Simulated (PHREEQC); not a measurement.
A solution holds 0.0085 mol/kgw LiOH, 6.3e-05 mol/kgw H4SiO4 and 0.031 mol/kgw K2CO3, at 47 °C. Closed to the air; pH follows from the charge balance.

All values are PHREEQC results (ion-association model, phreeqc.dat), not measurements.

Question: Give the saturation index SI = log(IAP/K) of Quartz (SiO2), Chalcedony (SiO2), SiO2(a) (SiO2), before anything precipitates. Which could form?

Answer: Quartz -2.35; Chalcedony -2.71; SiO2(a) -3.48. All of them are undersaturated. (pH 11.21.)

Constants without temperature data keep their 25 °C values here.

A positive SI says that a solid can form, not how fast.
